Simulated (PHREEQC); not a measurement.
PHREEQC input (Pitzer model, pitzer.dat):

```
SOLUTION 1
  temp 40
  units mol/kgw
  pH 7 charge
  Cl 1.6
END
```

Output:

```
Initial solution 1.

-----------------------------Solution composition------------------------------

	Elements           Molality       Moles

	Cl                1.600e+00   1.600e+00

----------------------------Description of solution----------------------------

                                       pH  =  -0.334      Charge balance
                                       pe  =   4.000
    Specific Conductance (µS/cm,  40°C)  = 518358
                        Density (g/cm³)  =   1.01860
                               Volume (L)  =   1.03901
                        Activity of water  =   0.938
                 Ionic strength (mol/kgw)  =   1.600e+00
                       Mass of water (kg)  =   1.000e+00
                 Total alkalinity (eq/kg)  =  -1.600e+00
                       Temperature (°C)  =  40.00
                  Electrical balance (eq)  =  -9.919e-15
 Percent error, 100*(Cat-|An|)/(Cat+|An|)  =  -0.00
                               Iterations  =  15
                         Gamma iterations  =   4
                      Osmotic coefficient  =   1.11676
                         Density of water  =   0.99221
                                  Total H  = 1.126124e+02
                                  Total O  = 5.550622e+01

----------------------------Distribution of species----------------------------

                                                    MacInnes  MacInnes
                                MacInnes       Log       Log       Log    mole V
   Species          Molality    Activity  Molality  Activity     Gamma  cm³/mol

   H+              1.600e+00   2.160e+00     0.204     0.334     0.130      0.00
   OH-             5.499e-14   1.271e-14   -13.260   -13.896    -0.636     -0.71
   H2O             5.551e+01   9.376e-01     1.744    -0.028     0.000     18.16
Cl            1.600e+00
   Cl-             1.600e+00   9.381e-01     0.204    -0.028    -0.232     19.47

------------------------------Saturation indices-------------------------------

  Phase               SI** log IAP   log K(313 K,   1 atm)

  H2O(g)           -1.17     -0.03    1.14  H2O

**For a gas, SI = log10(fugacity). Fugacity = pressure * phi / 1 atm.
  For ideal gases, phi = 1.
```

No solid was allowed to form. In brines, pH and single-ion activities rest on the MacInnes convention. At this temperature some constants are extrapolated from 25 °C, and those without enthalpy data are left unchanged. Rows of some solids may be left out of the saturation table. The pe isn't typed and stays at its default of 4, so the indices of metals, sulfur and redox gases mean little. Solids whose constants lack an enthalpy keep their 25 °C log K in the table.
